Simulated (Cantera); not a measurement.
Charge: 1 mol CHF₃, 0.056 mol HCl, 1.5 mol H₂, held at 13.3 mbar.

These are equilibrium values from Cantera (NASA tables, ideal gas, pure condensed phases), not measurements of a reactor. Candidate condensed phases: C, C₆H₆, C₇H₈, C₈H₁₈; 118 gas species. Rates play no part. All values below are at 1298 K.

Base state: HF 0.844, H₂ 0.141, HCl 0.0157 (mole fractions); condensed: C(graphite).

Task: What changes in the equilibrium state with this change: CHF₃ replaced by CH₂F₂?

Result: 
```
species            before    after
----------------  -------  -------
HF                  0.844    0.562
H₂                  0.141    0.422
HCl                0.0157   0.0157
CH₄               2.10e-6  1.89e-5
C(graphite), mol    1.000    1.000
```
